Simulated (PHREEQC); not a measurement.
Acid mine or pickling water

Model water analysis in mg/kgw, 25 °C, pH 3.81, pe 11.4:

```csv
constituent,mg/kgw
Na,54.2
K,3.31
Ca,70.1
Mg,28.9
Cl,36.6
S(6) as SO4,503
Ba,0.316
Fe(3),1.12
Al,32.7
Pb,0.218
```

Cl is adjusted to close the charge balance.
Valence states are taken as typed.

Computed with PHREEQC (ion-association model, phreeqc.dat).

```yaml
ionic_strength: 0.0158 mol/kgw
total_alkalinity: -0.211 meq/kg
```

| species | molality | activity | log γ |
|---|---|---|---|
| SO4-2 | 0.00357 | 0.00219 | -0.213 |
| Na+ | 0.00233 | 0.00206 | -0.053 |
| Cl- | 0.00172 | 0.00151 | -0.055 |
| Ca+2 | 0.00141 | 0.000871 | -0.210 |
| Mg+2 | 0.000902 | 0.000562 | -0.206 |
| AlSO4+ | 0.000854 | 0.000754 | -0.054 |
| CaSO4 | 0.000337 | 0.000339 | 0.002 |
| Al+3 | 0.000287 | 0.000109 | -0.420 |
| MgSO4 | 0.000287 | 0.000288 | 0.002 |
| H+ | 0.000172 | 0.000155 | -0.047 |
| K+ | 8.34e-5 | 7.33e-5 | -0.056 |
| Al(SO4)2- | 5.91e-5 | 5.22e-5 | -0.054 |
| HSO4- | 3.73e-5 | 3.29e-5 | -0.054 |
| NaSO4- | 2.55e-5 | 2.26e-5 | -0.052 |
| AlOH+2 | 1.13e-5 | 6.99e-6 | -0.209 |
| Fe(OH)2+ | 1.01e-5 | 8.95e-6 | -0.052 |

No solid was allowed to form. The solution is supersaturated, for example in Barite, Jarosite-K, so a real one may precipitate; this is no full list.
